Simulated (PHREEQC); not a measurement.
Model water analysis in mg/L, 25 °C, pH 2.59, pe 9.2:

| constituent | mg/L |
|---|---|
| Na | 392 |
| K | 8.86 |
| Ca | 88.4 |
| Mg | 39.4 |
| Cl | 264 |
| S(6) as SO4 | 1060 |
| Br | 1.96 |

Valence states are taken as typed.

Computed with PHREEQC (ion-association model, wateq4f.dat).

Give the saturation index SI = log(IAP/K) of Mirabilite (Na2SO4:10H2O), Halite (NaCl), Epsomite (MgSO4:7H2O), Gypsum (CaSO4:2H2O), before anything precipitates. Which could form?

Mirabilite -4.97; Halite -5.64; Epsomite -3.49; Gypsum -0.90. All of them are undersaturated. (pH 2.59.)

A positive SI says that a solid can form, not how fast.
